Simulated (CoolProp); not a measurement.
The fluid at 293.15 K and 0.226 MPa flows at 0.11 m/s in a round tube of 12.7 mm bore and 15 µm roughness, fully developed (64/Re and Nu = 3.66 if laminar; Colebrook and Gnielinski if turbulent). The same conditions are run with several fluids, on thermodynamics alone (safety and materials aside).

The numbers come from the reference Helmholtz-energy equation of state of each fluid (CHF3 (R23): Penoncello 2003; R1234ze(E): Thol 2016; C2F6 (R116): Lemmon 2006; CF4 (R14): Platzer 1990; R22: Kamei 1995) in CoolProp. The equations of Platzer and Polt are older, rougher fits.

| fluid | Reynolds number | Darcy friction factor | pressure drop (Pa/m) | heat-transfer coefficient (W/(m² K)) | mass flow (kg/h) |
|---|---|---|---|---|---|
| CHF3 (R23) | [?] | 0.102 | 0.320 | [?] | 0.332 |
| R1234ze(E) | [?] | 0.0496 | [?] | 3.82 | [?] |
| C2F6 (R116) | 1320 | 0.0484 | 0.303 | 4.16 | 0.658 |
| CF4 (R14) | 674 | 0.0949 | 0.372 | [?] | 0.413 |
| R22 | 857 | 0.0747 | [?] | 3.24 | 0.417 |

Fill in the missing entries.


- CHF3 (R23), Reynolds number: 630
- CHF3 (R23), heat-transfer coefficient (W/(m² K)): 3.90
- R1234ze(E), Reynolds number: 1290
- R1234ze(E), pressure drop (Pa/m): 0.265
- R1234ze(E), mass flow (kg/h): 0.563
- CF4 (R14), heat-transfer coefficient (W/(m² K)): 4.51
- R22, pressure drop (Pa/m): 0.296

Transport values come from each fluid's own correlations; those of R1234ze(E), C2F6 (R116), CF4 (R14), R22 are estimates that may be off by 10 % or more.
